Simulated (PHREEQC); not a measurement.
Part of a PHREEQC output (ion-association model, wateq4f.dat) (species under 1e-09 mol/kgw left out):

```
Initial solution 1.

-----------------------------Solution composition------------------------------

	Elements           Molality       Moles

	Cl                2.990e-02   2.990e-02
	K                 7.400e-04   7.400e-04
	Li                2.400e-02   2.400e-02
	Na                5.900e-03   5.900e-03
	S(6)              3.700e-04   3.700e-04

----------------------------Description of solution----------------------------

                                       pH  =   6.996      Charge balance
                                       pe  =   4.000
                        Activity of water  =   0.999
                 Ionic strength (mol/kgw)  =   3.096e-02
                       Mass of water (kg)  =   1.000e+00
                 Total alkalinity (eq/kg)  =   4.219e-18
                       Temperature (°C)  =  25.00
                  Electrical balance (eq)  =  -1.288e-16
 Percent error, 100*(Cat-|An|)/(Cat+|An|)  =  -0.00
                               Iterations  =   4
                                  Total H  = 1.110124e+02
                                  Total O  = 5.550770e+01

----------------------------Distribution of species----------------------------

                                               Log       Log       Log    mole V
   Species          Molality    Activity  Molality  Activity     Gamma  cm³/mol

   OH-             1.177e-07   9.911e-08    -6.929    -7.004    -0.075     (0)
   H+              1.156e-07   1.009e-07    -6.937    -6.996    -0.059      0.00
   H2O             5.551e+01   9.990e-01     1.744    -0.000     0.000     18.07
Cl            2.990e-02
   Cl-             2.990e-02   2.521e-02    -1.524    -1.599    -0.074     (0)
K             7.400e-04
   K+              7.391e-04   6.230e-04    -3.131    -3.205    -0.074     (0)
   KSO4-           9.275e-07   7.924e-07    -6.033    -6.101    -0.068     (0)
Li            2.400e-02
   Li+             2.398e-02   2.057e-02    -1.620    -1.687    -0.067     (0)
   LiSO4-          1.908e-05   1.625e-05    -4.719    -4.789    -0.070     (0)
Na            5.900e-03
   Na+             5.895e-03   5.011e-03    -2.230    -2.300    -0.071     (0)
   NaSO4-          5.321e-06   4.545e-06    -5.274    -5.342    -0.068     (0)
S(6)          3.700e-04
   SO4-2           3.447e-04   1.810e-04    -3.463    -3.742    -0.280     (0)
   LiSO4-          1.908e-05   1.625e-05    -4.719    -4.789    -0.070     (0)
   NaSO4-          5.321e-06   4.545e-06    -5.274    -5.342    -0.068     (0)
   KSO4-           9.275e-07   7.924e-07    -6.033    -6.101    -0.068     (0)
   HSO4-           2.092e-09   1.776e-09    -8.679    -8.751    -0.071     (0)

------------------------------Saturation indices-------------------------------

  Phase               SI** log IAP   log K(298 K,   1 atm)

  H2(g)           -21.99    -25.14   -3.15  H2
  H2O(g)           -1.51     -0.00    1.51  H2O
  Halite           -5.48     -3.90    1.58  NaCl
  Mirabilite       -7.23     -8.35   -1.11  Na2SO4:10H2O
  O2(g)           -39.20    -42.10   -2.89  O2
  Thenardite       -8.16     -8.34   -0.18  Na2SO4

**For a gas, SI = log10(fugacity). Fugacity = pressure * phi / 1 atm.
  For ideal gases, phi = 1.
```

What share of the S does its main species hold, and what mean charge does dissolved S carry?

SO4-2 holds 93 % of the S; over all its species the charge per S is -1.93.

This is a speciation only: nothing precipitates in the calculation. Complexes and solids missing from the database can't appear. Rows of some solids may be left out of the saturation table. The pe isn't typed and stays at its default of 4, so the indices of metals, sulfur and redox gases mean little.
